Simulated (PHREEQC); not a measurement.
Dissolve 0.048 mol/kgw Na2HAsO4 at 25 °C. It is in equilibrium with CO2 at log p = -3.4 (atm). Otherwise closed; pH follows from the charge balance.

Model: ion-association model, wateq4f.dat, run in PHREEQC.

```json
[
 {"quantity": "pH", "before": "8.26", "after": "5.60"},
 {"quantity": "ionic strength (mol/kgw)", "before": "0.142", "after": "0.0480"},
 {"quantity": "HCO3- (mol/kgw)", "before": "0.00143", "after": "2.88e-6"},
 {"quantity": "NaHCO3 (mol/kgw)", "before": "4.35e-5", "after": "5.28e-8"},
 {"quantity": "CO3-2 (mol/kgw)", "before": "2.69e-5", "after": "9.37e-11"},
 {"quantity": "NaCO3- (mol/kgw)", "before": "1.65e-5", "after": "3.97e-11"},
 {"quantity": "SI of Nahcolite (NaHCO3)", "before": "-3.55", "after": "-6.47"},
 {"quantity": "SI of Natron (Na2CO3:10H2O)", "before": "-6.00", "after": "-11.85"}
]
```

Question: What was changed between the two runs?
A) temperature from 25 to 35 °C
B) temperature from 25 to 70 °C
C) diluted 5-fold with water
D) Na2HAsO4 replaced by NaBr at the same molality
E) diluted 10-fold with water

Answer: D, Na2HAsO4 replaced by NaBr at the same molality

No solid was allowed to form.
